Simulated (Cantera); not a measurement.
What does this Cantera script print?

```python
import numpy as np
import cantera as ct

gas_names = """
    CH2CL2 CHCL3 CH3 H2 FeCL3 CH4
""".split()
cond_names = """
    Fe(a) Fe(c) Fe(d) Fe(L) FeCL3(s) FeCL3(L) FeCL2(s) FeCL2(L)
""".split()


# ... load() reads the species with a 1 bar reference pressure and builds the phases ...
species = {s.name: s for s in load("nasa_gas.yaml", gas_names) + load("nasa_condensed.yaml", cond_names)}
# Each term lists the table entries of one substance; the one whose range holds T is used.
reactions = {
    'Fe + 6 CH2Cl2(g) = FeCl3 + 3 CHCl3(g) + 3 CH3(g)':
        [(-1, ['Fe(a)', 'Fe(c)', 'Fe(d)', 'Fe(L)']), (-6, ['CH2CL2']), (1, ['FeCL3(s)', 'FeCL3(L)']), (3, ['CHCL3']), (3, ['CH3'])],
    'CH2Cl2(g) + H2(g) + 2 FeCl2 = 2 FeCl3(g) + CH4(g)':
        [(-1, ['CH2CL2']), (-1, ['H2']), (-2, ['FeCL2(s)', 'FeCL2(L)']), (2, ['FeCL3']), (1, ['CH4'])],
}


def pick(names, T):
    return next(species[n] for n in names if species[n].thermo.min_temp <= T <= species[n].thermo.max_temp)


results = []
for label, terms in reactions.items():
    print(label)
    print("     T/K   dH/kJ  dS/(J/K)   dG/kJ   log10 K")
    for T in [598, 648, 698, 748, 798, 848, 898, 948, 998, 1048]:
        used = [(nu, pick(names, T)) for nu, names in terms]
        dH = sum(nu * s.thermo.h(T) for nu, s in used) / 1e6
        dS = sum(nu * s.thermo.s(T) for nu, s in used) / 1e3
        dG = dH - T * dS / 1e3
        logK = -dG * 1e6 / (ct.gas_constant * T * np.log(10))
        results.append((label, T, dH, dS, dG, logK, [s.name for _, s in used]))
        print(f"{T:8g} {dH:8.1f} {dS:8.1f} {dG:8.1f} {logK:8.2f}")
```

Output:

```
Fe + 6 CH2Cl2(g) = FeCl3 + 3 CHCl3(g) + 3 CH3(g)
     T/K   dH/kJ  dS/(J/K)   dG/kJ   log10 K
     598    368.6     84.3    318.2   -27.79
     648    371.8     89.5    313.8   -25.30
     698    374.8     94.0    309.2   -23.14
     748    377.6     97.8    304.4   -21.26
     798    380.1    101.1    299.4   -19.60
     848    382.4    103.9    294.3   -18.13
     898    384.4    106.2    289.1   -16.81
     948    386.1    108.0    283.7   -15.63
     998    387.5    109.4    278.3   -14.56
    1048    387.9    109.9    272.8   -13.60
CH2Cl2(g) + H2(g) + 2 FeCl2 = 2 FeCl3(g) + CH4(g)
     T/K   dH/kJ  dS/(J/K)   dG/kJ   log10 K
     598    183.7    204.4     61.4    -5.37
     648    181.1    200.3     51.3    -4.14
     698    178.5    196.4     41.4    -3.10
     748    175.9    192.7     31.7    -2.21
     798    173.2    189.3     22.1    -1.45
     848    170.6    186.1     12.7    -0.79
     898    167.9    183.1      3.5    -0.20
     948    165.3    180.2     -5.6     0.31
     998     75.1     85.4    -10.1     0.53
    1048     71.0     81.4    -14.3     0.71
```

Source: NASA polynomial tables (part measured, part estimated), evaluated in Cantera. Condensed species are held in their standard states even where they would react or evaporate.
